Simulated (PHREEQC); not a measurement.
Part of a PHREEQC output (ion-association model, phreeqc.dat) (species under 1e-09 mol/kgw left out):

```
Initial solution 1.

-----------------------------Solution composition------------------------------

	Elements           Molality       Moles

	P                 1.700e-03   1.700e-03
	S(6)              1.200e-01   1.200e-01

----------------------------Description of solution----------------------------

                                       pH  =   0.943      Charge balance
                                       pe  =   4.000
    Specific Conductance (µS/cm,  25°C)  = 45885
                        Density (g/cm³)  =   1.00451
                               Volume (L)  =   1.00739
                        Activity of water  =   0.996
                 Ionic strength (mol/kgw)  =   1.628e-01
                       Mass of water (kg)  =   1.000e+00
                 Total alkalinity (eq/kg)  =  -2.417e-01
                       Temperature (°C)  =  25.00
                  Electrical balance (eq)  =  -3.886e-16
 Percent error, 100*(Cat-|An|)/(Cat+|An|)  =  -0.00
                               Iterations  =  11
                                  Total H  = 1.112575e+02
                                  Total O  = 5.599302e+01

----------------------------Distribution of species----------------------------

                                               Log       Log       Log    mole V
   Species          Molality    Activity  Molality  Activity     Gamma  cm³/mol

   H+              1.415e-01   1.140e-01    -0.849    -0.943    -0.094      0.00
   H2O             5.551e+01   9.955e-01     1.744    -0.002     0.000     18.07
P             1.700e-03
   H3PO4           1.572e-03   1.632e-03    -2.804    -2.787     0.016     47.41
   H2PO4-          1.282e-04   9.724e-05    -3.892    -4.012    -0.120     33.74
S(6)          1.200e-01
   HSO4-           9.865e-02   7.454e-02    -1.006    -1.128    -0.122     40.61
   SO4-2           2.135e-02   6.726e-03    -1.671    -2.172    -0.502     15.92

------------------------------Saturation indices-------------------------------

  Phase               SI** log IAP   log K(298 K,   1 atm)

  H2(g)            -9.94    -13.04   -3.10  H2
  H2O(g)           -1.50     -0.00    1.50  H2O
  O2(g)           -63.42    -66.31   -2.89  O2

**For a gas, SI = log10(fugacity). Fugacity = pressure * phi / 1 atm.
  For ideal gases, phi = 1.
```

**Question.** What share of the S does its main species hold, and what mean charge does dissolved S carry?

**Answer.** HSO4- holds 82 % of the S; over all its species the charge per S is -1.18.

No solid was allowed to form. Rows of some solids may be left out of the saturation table. The pe isn't typed and stays at its default of 4, so the indices of metals, sulfur and redox gases mean little.
